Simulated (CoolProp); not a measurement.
The numbers come from the reference Helmholtz-energy equation of state, Akasaka 2012 in CoolProp.

Question: Give the vapour pressure (bar), liquid density (kg/m³), vapour density (kg/m³), enthalpy of vaporisation (kJ/kg) of saturated CF3OCH3 (HFE-143m) at 271.5, 297.6, 300.8 K.

Answer: 
```
T (K)  p (bar)  liquid density (kg/m³)  vapour density (kg/m³)  enthalpy of vaporisation (kJ/kg)
-----  -------  ----------------------  ----------------------  --------------------------------
271.5     2.42                    1170                    11.8                               199
297.6     5.65                    1090                    27.0                               178
300.8     6.20                    1080                    29.7                               176
```
